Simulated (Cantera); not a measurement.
Predominance diagram of Fe at 877 °C against the partial pressures of O2 and SO2 (log10, bar). Standard-state values (1 bar) from the NASA 1993 polynomials, evaluated with Cantera. Candidates: Fe(α), FeO(s), FeS(s), Fe2O3(s), Fe3O4(s). Only these pure phases compete in this equilibrium. FeO, FeS: taken at fixed stoichiometry.

Problem. Which phase is stable at these pairs, and which metal-bearing vapour leads over it? (-15.7, -7.6); (-5.7, -9.5); (-5.7, -17.2); (0, -9.5); (-15.7, -21); (-5.7, -3.8); (-12.9, -15.3)

Solution. 
```json
[
 {"log p(O2)": "-15.7", "log p(SO2)": "-7.6", "phase": "FeO(s)", "chief vapour": "Fe", "log p (bar)": "-12.2"},
 {"log p(O2)": "-5.7", "log p(SO2)": "-9.5", "phase": "Fe2O3(s)", "chief vapour": "FeO", "log p (bar)": "-16.4"},
 {"log p(O2)": "-5.7", "log p(SO2)": "-17.2", "phase": "Fe2O3(s)", "chief vapour": "FeO", "log p (bar)": "-16.4"},
 {"log p(O2)": "0", "log p(SO2)": "-9.5", "phase": "Fe2O3(s)", "chief vapour": "FeO", "log p (bar)": "-17.9"},
 {"log p(O2)": "-15.7", "log p(SO2)": "-21", "phase": "FeO(s)", "chief vapour": "Fe", "log p (bar)": "-12.2"},
 {"log p(O2)": "-5.7", "log p(SO2)": "-3.8", "phase": "Fe2O3(s)", "chief vapour": "FeO", "log p (bar)": "-16.4"},
 {"log p(O2)": "-12.9", "log p(SO2)": "-15.3", "phase": "Fe3O4(s)", "chief vapour": "Fe", "log p (bar)": "-13.8"}
]
```
